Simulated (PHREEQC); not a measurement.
# Spent oxide etchant (model solution)

A solution holds 7 mmol/kgw NH4HF2, 1.4 mmol/kgw (NH4)2SiF6 and 0.39 mmol/kgw H3PO4, at 25 °C. Closed to the air; pH follows from the charge balance.

Computed with PHREEQC (ion-association model, wateq4f.dat).

Problem. Give the saturation index SI = log(IAP/K) of Chalcedony (SiO2), Quartz (SiO2), SiO2(a) (SiO2), before anything precipitates. Which could form?

Solution. Chalcedony -3.77; Quartz -3.34; SiO2(a) -4.61. All of them are undersaturated. (pH 3.19.)

H3PO4, which wateq4f.dat lacks, is added to it with the constant of phreeqc.dat. SiF6-2 is the database's only silicon fluoride.

A positive SI says that a solid can form, not how fast.
